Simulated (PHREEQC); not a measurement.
2.9 mol of Quartz (SiO2) reacts with 1 kg of water at 40 °C by the database's rate law, with 1.8 m² per mol, salt factor 1. O2 is buffered at 0.21 atm. CO2 is held at log p = -0.5 (atm). Nothing may precipitate in this run.

The numbers come from PHREEQC with the ion-association model, phreeqc.dat.

| time (s) | pH | dissolved Si (mol/kgw) | SI of Quartz |
|---|---|---|---|
| 1.88e7 | 4.21 | 1.09e-5 | -1.19 |
| 3.75e7 | 4.21 | 2.12e-5 | -0.90 |
| 5.62e7 | 4.21 | 3.08e-5 | -0.74 |
| 7.50e7 | 4.21 | 3.97e-5 | -0.63 |
| 9.38e7 | 4.21 | 4.81e-5 | -0.55 |
| 1.12e8 | 4.21 | ? | -0.48 |
| 1.31e8 | 4.21 | ? | -0.43 |
| 1.50e8 | 4.21 | 7.02e-5 | -0.38 |
| 1.69e8 | 4.21 | 7.66e-5 | -0.35 |
| 1.88e8 | 4.21 | 8.26e-5 | -0.31 |
| 2.06e8 | 4.21 | 8.82e-5 | -0.28 |
| 2.25e8 | 4.21 | ? | -0.26 |
| 2.44e8 | 4.21 | 9.84e-5 | -0.24 |
| 2.62e8 | 4.21 | 0.000103 | -0.22 |
| 2.81e8 | 4.21 | 0.000107 | -0.20 |
| 3.00e8 | 4.21 | 0.000111 | -0.18 |

Question: Fill in the missing entries.

Answer: 
- 1.12e8, dissolved Si (mol/kgw): 5.60e-5
- 1.31e8, dissolved Si (mol/kgw): 6.33e-5
- 2.25e8, dissolved Si (mol/kgw): 9.35e-5

Constants without temperature data keep their 25 °C values here.
